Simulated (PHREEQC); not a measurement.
KOH is added in steps, without added water, to 1 kg of water holding 0.072 mol HBr, 0.0012 mol FeCl3 and 0.00031 mol CuCl2, at 23 °C. Oxygen is held at 0.21 atm. CO2 from the air is kept out. No solid was allowed to form.

Base run: PHREEQC, ion-association model, wateq4f.dat. Each further column changes one thing. The table gives Cu+2 (mol/kgw).

| KOH added (mol) | base | metal-ligand complexes left out | Davies equation for every ion | all activity coefficients set to 1 |
|---|---|---|---|---|
| 0 | 0.000309 | 0.000310 | 0.000309 | 0.000307 |
| 0.008063 | 0.000309 | 0.000310 | 0.000309 | 0.000307 |
| 0.01613 | 0.000309 | 0.000310 | 0.000309 | 0.000307 |
| 0.02419 | 0.000309 | 0.000310 | 0.000309 | 0.000307 |
| 0.03225 | 0.000308 | 0.000310 | 0.000309 | 0.000307 |
| 0.04031 | 0.000308 | 0.000310 | 0.000309 | 0.000307 |
| 0.04569 | 0.000308 | 0.000310 | 0.000308 | 0.000307 |
| 0.05375 | 0.000308 | 0.000310 | 0.000308 | 0.000307 |
| 0.06181 | 0.000308 | 0.000310 | 0.000308 | 0.000307 |
| 0.06988 | 0.000308 | 0.000310 | 0.000308 | 0.000306 |
| 0.07794 | 1.46e-11 | 1.46e-11 | 1.51e-11 | 3.77e-12 |
| 0.086 | 5.65e-14 | 5.65e-14 | 5.80e-14 | 1.40e-14 |

In at least one series the solution becomes supersaturated in solids that the run did not let form, among them Goethite, Cu(OH)2, Atacamite. The database's constant for dissolved Cu(OH)2 is higher than later reviews accept.
